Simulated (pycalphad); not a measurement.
Cu-Fe solution, phase LIQUID, at 1800 K; mixing quantities and activities refer to the pure elements in the same phase at that temperature, stable or not. Over part of the range this solution is metastable.

Source of the numbers: pycalphad with the COST 507 light-alloy database (1999); pressure 1 atm. The data set is of 1999 and partly superseded.

```
x(Fe)  ΔH mix (kJ/mol)  ΔG mix (kJ/mol)  excess S (J/mol/K)  a(Cu)  a(Fe)  stable as one phase?
-----  ---------------  ---------------  ------------------  -----  -----  --------------------
0.02              0.90            -0.77                0.11  0.981  0.194                   yes
0.05              2.13            -1.30                0.25  0.958  0.401                   yes
0.1               3.87            -1.75                0.42  0.928  0.606                   yes
0.2               6.40            -2.14                0.58  0.893  0.769                   yes
0.3               7.95            -2.29                0.61  0.876  0.817                   yes
0.4               8.78            -2.37                0.60  0.866  0.836                   yes
0.5               9.02            -2.40                0.58  0.856  0.848                   yes
0.6               8.74            -2.39                0.59  0.843  0.859                   yes
0.7               7.90            -2.34                0.61  0.820  0.871                   yes
0.8               6.34            -2.19                0.58  0.765  0.891                   yes
0.9               3.82            -1.79                0.41  0.596  0.927                   yes
0.95              2.10            -1.32                0.25  0.391  0.958                   yes
0.98              0.89            -0.78                0.11  0.188  0.981            no: BCC_A2
```

BCC_A2 is bcc.
